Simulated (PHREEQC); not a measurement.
PHREEQC input (ion-association model, phreeqc.dat):

```
SOLUTION 1
  temp 25
  units mol/kgw
  pH 7 charge
  Si 0.1301
  F 0.78028
  N(-3) 0.26014
  Cl 5.6e-05
END
```

Output (species under 1e-10 mol/kgw left out):

```
Initial solution 1.

-----------------------------Solution composition------------------------------

	Elements           Molality       Moles

	Cl                5.600e-05   5.600e-05
	F                 7.803e-01   7.803e-01
	N(-3)             2.601e-01   2.601e-01
	Si                1.301e-01   1.301e-01

----------------------------Description of solution----------------------------

                                       pH  =   3.057      Charge balance
                                       pe  =   4.000
    Specific Conductance (µS/cm,  25°C)  = 14607
                        Density (g/cm³)  =   1.00951
                               Volume (L)  =   1.01360
                        Activity of water  =   0.993
                 Ionic strength (mol/kgw)  =   3.905e-01
                       Mass of water (kg)  =   1.000e+00
                 Total alkalinity (eq/kg)  =  -5.202e-01
                       Temperature (°C)  =  25.00
                  Electrical balance (eq)  =   1.520e-12
 Percent error, 100*(Cat-|An|)/(Cat+|An|)  =   0.00
                               Iterations  =   9
                                  Total H  = 1.120598e+02
                                  Total O  = 5.550974e+01

----------------------------Distribution of species----------------------------

                                               Log       Log       Log    mole V
   Species          Molality    Activity  Molality  Activity     Gamma  cm³/mol

   H+              1.135e-03   8.774e-04    -2.945    -3.057    -0.112      0.00
   H2O             5.551e+01   9.933e-01     1.744    -0.003     0.000     18.07
Cl            5.600e-05
   Cl-             5.600e-05   3.734e-05    -4.252    -4.428    -0.176     18.62
F             7.803e-01
   SiF6-2          1.292e-01   3.035e-02    -0.889    -1.518    -0.629     44.81
   F-              2.761e-03   1.801e-03    -2.559    -2.744    -0.185     -0.76
   HF              2.166e-03   2.370e-03    -2.664    -2.625     0.039     12.50
   HF2-            2.242e-05   1.638e-05    -4.649    -4.786    -0.136     22.62
N(-3)         2.601e-01
   NH4+            2.601e-01   1.602e-01    -0.585    -0.795    -0.211     18.34
   NH3             9.509e-08   1.040e-07    -7.022    -6.983     0.039     24.42
Si            1.301e-01
   SiF6-2          1.292e-01   3.035e-02    -0.889    -1.518    -0.629     44.81
   H4SiO4          8.819e-04   9.649e-04    -3.055    -3.016     0.039     52.08
   H3SiO4-         2.426e-10   1.622e-10    -9.615    -9.790    -0.175     28.53

------------------------------Saturation indices-------------------------------

  Phase               SI** log IAP   log K(298 K,   1 atm)

  Chalcedony        0.54     -3.01   -3.55  SiO2
  H2(g)           -14.16    -17.26   -3.10  H2
  H2O(g)           -1.51     -0.00    1.50  H2O
  NH3(g)           -8.78     -6.98    1.80  NH3
  O2(g)           -54.97    -57.86   -2.89  O2
  Quartz            0.97     -3.01   -3.98  SiO2
  SiO2(a)          -0.30     -3.01   -2.71  SiO2

**For a gas, SI = log10(fugacity). Fugacity = pressure * phi / 1 atm.
  For ideal gases, phi = 1.
```

No solid was allowed to form. Saturation is exceeded, for instance for Quartz (slow to form), Chalcedony (slow to form); the values hold only as long as no solid forms. SiF6-2 is the database's only silicon fluoride. Rows of some solids may be left out of the saturation table. The pe isn't typed and stays at its default of 4, so the indices of metals, sulfur and redox gases mean little. The printed conductance leaves out ions that have no diffusion coefficient in the database.
